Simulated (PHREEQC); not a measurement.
0.043 mol of Pyrite (FeS2) reacts with 1 kg of water holding 0.00099 mol Na2CO3 and 0.00085 mol CO2 at 25 °C by the database's rate law, with log area 0 (m² per mol), exponents 0.67, 0.5 (O2) and -0.11 (H+). Oxygen is held at 0.21 atm. CO2 from the air is kept out. No other solid was allowed to form.

Equilibrium calculation in PHREEQC: ion-association model, phreeqc.dat.

```json
[
 {"time (s)": "25000", "pH": "9.11", "dissolved Fe (mol/kgw)": "1.14e-6", "dissolved S (mol/kgw)": "2.27e-6"},
 {"time (s)": "50000", "pH": "(withheld)", "dissolved Fe (mol/kgw)": "2.27e-6", "dissolved S (mol/kgw)": "4.54e-6"},
 {"time (s)": "75000", "pH": "9.08", "dissolved Fe (mol/kgw)": "3.40e-6", "dissolved S (mol/kgw)": "6.79e-6"},
 {"time (s)": "100000", "pH": "(withheld)", "dissolved Fe (mol/kgw)": "4.52e-6", "dissolved S (mol/kgw)": "9.04e-6"},
 {"time (s)": "125000", "pH": "(withheld)", "dissolved Fe (mol/kgw)": "5.64e-6", "dissolved S (mol/kgw)": "1.13e-5"},
 {"time (s)": "150000", "pH": "9.02", "dissolved Fe (mol/kgw)": "6.75e-6", "dissolved S (mol/kgw)": "1.35e-5"},
 {"time (s)": "175000", "pH": "9.00", "dissolved Fe (mol/kgw)": "7.85e-6", "dissolved S (mol/kgw)": "1.57e-5"},
 {"time (s)": "200000", "pH": "8.98", "dissolved Fe (mol/kgw)": "8.95e-6", "dissolved S (mol/kgw)": "1.79e-5"},
 {"time (s)": "225000", "pH": "8.96", "dissolved Fe (mol/kgw)": "1.00e-5", "dissolved S (mol/kgw)": "2.01e-5"},
 {"time (s)": "250000", "pH": "8.94", "dissolved Fe (mol/kgw)": "1.11e-5", "dissolved S (mol/kgw)": "2.23e-5"},
 {"time (s)": "275000", "pH": "8.92", "dissolved Fe (mol/kgw)": "1.22e-5", "dissolved S (mol/kgw)": "2.44e-5"},
 {"time (s)": "300000", "pH": "8.90", "dissolved Fe (mol/kgw)": "1.33e-5", "dissolved S (mol/kgw)": "2.66e-5"},
 {"time (s)": "325000", "pH": "8.87", "dissolved Fe (mol/kgw)": "1.44e-5", "dissolved S (mol/kgw)": "2.87e-5"},
 {"time (s)": "350000", "pH": "8.85", "dissolved Fe (mol/kgw)": "1.54e-5", "dissolved S (mol/kgw)": "3.09e-5"},
 {"time (s)": "375000", "pH": "(withheld)", "dissolved Fe (mol/kgw)": "1.65e-5", "dissolved S (mol/kgw)": "3.30e-5"},
 {"time (s)": "400000", "pH": "8.80", "dissolved Fe (mol/kgw)": "1.75e-5", "dissolved S (mol/kgw)": "3.51e-5"}
]
```

Problem. Complete the blanks.

Solution. 
- 50000, pH: 9.09
- 100000, pH: 9.06
- 125000, pH: 9.04
- 375000, pH: 8.83

Along this series the solution becomes supersaturated in solids that the run did not let form, among them Goethite. Complexes and solids missing from the database can't appear.
